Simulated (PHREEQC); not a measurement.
Part of a PHREEQC output (Pitzer model, pitzer.dat) (species under 1e-09 mol/kgw left out):

```
Initial solution 1.

-----------------------------Solution composition------------------------------

	Elements           Molality       Moles

	Br                8.600e-02   8.600e-02
	C(4)              1.700e-01   1.700e-01
	K                 1.032e-01   1.032e-01
	Na                3.400e-01   3.400e-01
	S(6)              8.600e-03   8.600e-03

----------------------------Description of solution----------------------------

                                       pH  =  11.400      Charge balance
                                       pe  =   4.000
    Specific Conductance (µS/cm,  25°C)  = 33992
                        Density (g/cm³)  =   1.02357
                               Volume (L)  =   1.00610
                        Activity of water  =   0.990
                 Ionic strength (mol/kgw)  =   6.180e-01
                       Mass of water (kg)  =   1.000e+00
                 Total alkalinity (eq/kg)  =   3.400e-01
                       Total CO2 (mol/kg)  =   1.700e-01
                       Temperature (°C)  =  25.00
                  Electrical balance (eq)  =  -3.685e-12
 Percent error, 100*(Cat-|An|)/(Cat+|An|)  =  -0.00
                               Iterations  =  14
                         Gamma iterations  =   3
                      Osmotic coefficient  =   0.81172
                         Density of water  =   0.99704
                                  Total H  = 1.110199e+02
                                  Total O  = 5.605437e+01

----------------------------Distribution of species----------------------------

                                                    MacInnes  MacInnes
                                MacInnes       Log       Log       Log    mole V
   Species          Molality    Activity  Molality  Activity     Gamma  cm³/mol

   OH-             3.757e-03   2.514e-03    -2.425    -2.600    -0.174     -2.72
   H2O             5.551e+01   9.896e-01     1.744    -0.005     0.000     18.07
Br            8.600e-02
   Br-             8.600e-02   5.584e-02    -1.066    -1.253    -0.188     25.30
C(4)          1.700e-01
   CO3-2           1.662e-01   2.691e-02    -0.779    -1.570    -0.791     -0.56
   HCO3-           3.757e-03   2.342e-03    -2.425    -2.630    -0.205     26.48
   CO2             1.931e-08   2.070e-08    -7.714    -7.684     0.030     34.43
K             1.032e-01
   K+              1.032e-01   6.538e-02    -0.986    -1.185    -0.198      9.63
Na            3.400e-01
   Na+             3.400e-01   2.104e-01    -0.469    -0.677    -0.208     -0.54
S(6)          8.600e-03
   SO4-2           8.600e-03   1.150e-03    -2.066    -2.939    -0.874     18.19

------------------------------Saturation indices-------------------------------

  Phase               SI** log IAP   log K(298 K,   1 atm)

  Arcanite         -3.43     -5.31   -1.88  K2SO4
  Burkeite        -10.74    -11.51   -0.77  Na6CO3(SO4)2
  CO2(g)           -6.22     -7.68   -1.47  CO2
  Glaserite        -6.31    -10.11   -3.80  NaK3(SO4)2
  H2O(g)           -1.51     -0.00    1.50  H2O
  Kalicinite       -4.21    -14.15   -9.94  KHCO3
  Mirabilite       -3.10     -4.34   -1.24  Na2SO4:10H2O
  Misenite        -87.64    -98.45  -10.81  K8H6(SO4)7
  Nahcolite        -2.90    -13.65  -10.74  NaHCO3
  Natron           -2.14     -2.97   -0.82  Na2CO3:10H2O
  Thenardite       -3.99     -4.29   -0.30  Na2SO4
  Trona            -5.20    -16.58  -11.38  Na3H(CO3)2:2H2O

**For a gas, SI = log10(fugacity). Fugacity = pressure * phi / 1 atm.
  For ideal gases, phi = 1.
```

Task: What share of the C does its main species hold, and what mean charge does dissolved C carry?

Result: CO3-2 holds 98 % of the C; over all its species the charge per C is -1.98.

No solid was allowed to form. Rows of some solids may be left out of the saturation table. The pe isn't typed and stays at its default of 4, so the indices of metals, sulfur and redox gases mean little.
